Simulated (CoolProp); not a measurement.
The fluid at 536.11 K and 0.0133 MPa is throttled through a valve to 0.000882 MPa with no heat exchange. The same conditions are run with several fluids, on thermodynamics alone (safety and materials aside).

Values from CoolProp's reference Helmholtz-energy equation of state of each fluid (tetradecamethylhexasiloxane (MD4M): Thol 2019; hydrogen sulfide: Lemmon 2006; n-dodecane: Lemmon 2004; methane: Setzmann 1991; hexamethyldisiloxane (MM): Thol 2016).

| fluid | temperature change (K) | final density (kg/m³) |
|---|---|---|
| tetradecamethylhexasiloxane (MD4M) | -0.3 | 0.0910 |
| hydrogen sulfide | -0.1 | 0.00674 |
| n-dodecane | -0.2 | 0.0337 |
| methane | -0.0 | 0.00317 |
| hexamethyldisiloxane (MM) | -0.1 | 0.0321 |
